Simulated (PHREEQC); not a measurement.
Part of a PHREEQC output (ion-association model, wateq4f.dat) (species under 1e-09 mol/kgw left out):

```
Initial solution 1.

-----------------------------Solution composition------------------------------

	Elements           Molality       Moles

	Cd                7.100e-02   7.100e-02
	Cl                1.430e-01   1.430e-01
	Ni                5.200e-04   5.200e-04

----------------------------Description of solution----------------------------

                                       pH  =   5.476      Charge balance
                                       pe  =   4.000
                        Activity of water  =   0.997
                 Ionic strength (mol/kgw)  =   9.637e-02
                       Mass of water (kg)  =   1.000e+00
                 Total alkalinity (eq/kg)  =  -3.806e-17
                       Temperature (°C)  =  20.00
                  Electrical balance (eq)  =   2.996e-15
 Percent error, 100*(Cat-|An|)/(Cat+|An|)  =   0.00
                               Iterations  =   9
                                  Total H  = 1.110124e+02
                                  Total O  = 5.550622e+01

----------------------------Distribution of species----------------------------

                                               Log       Log       Log    mole V
   Species          Molality    Activity  Molality  Activity     Gamma  cm³/mol

   H+              4.035e-06   3.341e-06    -5.394    -5.476    -0.082      0.00
   OH-             2.646e-09   2.027e-09    -8.577    -8.693    -0.116     (0)
   H2O             5.551e+01   9.974e-01     1.744    -0.001     0.000     18.05
Cd            7.100e-02
   CdCl+           4.544e-02   3.567e-02    -1.343    -1.448    -0.105     (0)
   Cd+2            1.648e-02   6.256e-03    -1.783    -2.204    -0.421     (0)
   CdCl2           8.667e-03   8.861e-03    -2.062    -2.052     0.010     (0)
   CdCl3-          4.007e-04   3.145e-04    -3.397    -3.502    -0.105     (0)
   CdOHCl          3.860e-06   3.946e-06    -5.413    -5.404     0.010     (0)
   CdOH+           1.357e-07   1.065e-07    -6.867    -6.972    -0.105     (0)
   Cd2OH+3         3.076e-08   3.478e-09    -7.512    -8.459    -0.947     (0)
Cl            1.430e-01
   Cl-             7.901e-02   6.072e-02    -1.102    -1.217    -0.114     (0)
   CdCl+           4.544e-02   3.567e-02    -1.343    -1.448    -0.105     (0)
   CdCl2           8.667e-03   8.861e-03    -2.062    -2.052     0.010     (0)
   CdCl3-          4.007e-04   3.145e-04    -3.397    -3.502    -0.105     (0)
   NiCl+           3.531e-05   2.771e-05    -4.452    -4.557    -0.105     (0)
   NiCl2           5.975e-06   6.109e-06    -5.224    -5.214     0.010     (0)
   CdOHCl          3.860e-06   3.946e-06    -5.413    -5.404     0.010     (0)
Ni            5.200e-04
   Ni+2            4.787e-04   1.817e-04    -3.320    -3.741    -0.421     (0)
   NiCl+           3.531e-05   2.771e-05    -4.452    -4.557    -0.105     (0)
   NiCl2           5.975e-06   6.109e-06    -5.224    -5.214     0.010     (0)
   NiOH+           6.671e-09   5.236e-09    -8.176    -8.281    -0.105     (0)

------------------------------Saturation indices-------------------------------

  Phase               SI** log IAP   log K(293 K,   1 atm)

  Bunsenite        -5.54      7.21   12.75  NiO
  Cd(gamma)       -24.02    -10.20   13.82  Cd
  Cd(OH)2          -4.90      8.75   13.65  Cd(OH)2
  Cd(OH)2(a)       -5.24      8.75   13.99  Cd(OH)2
  CdCl2            -4.01     -4.64   -0.62  CdCl2
  CdCl2:2.5H2O     -2.68     -4.64   -1.96  CdCl2:2.5H2O
  CdCl2:H2O        -2.95     -4.64   -1.69  CdCl2:H2O
  CdMetal         -23.92    -10.20   13.72  Cd
  CdOHCl           -1.56      2.05    3.61  CdOHCl
  H2(g)           -18.95    -22.08   -3.13  H2
  H2O(g)           -1.64     -0.00    1.64  H2O
  Monteponite      -5.33      8.75   14.08  CdO
  Ni(OH)2          -3.21      7.21   10.42  Ni(OH)2
  O2(g)           -47.01    -49.86   -2.85  O2

**For a gas, SI = log10(fugacity). Fugacity = pressure * phi / 1 atm.
  For ideal gases, phi = 1.
```

Q: What share of the Cd does its main species hold, and what mean charge does dissolved Cd carry?

A: CdCl+ holds 64 % of the Cd; over all its species the charge per Cd is 1.10.

Precipitation was switched off in this run. Complexes and solids missing from the database can't appear. Rows of some solids may be left out of the saturation table. The pe isn't typed and stays at its default of 4, so the indices of metals, sulfur and redox gases mean little.
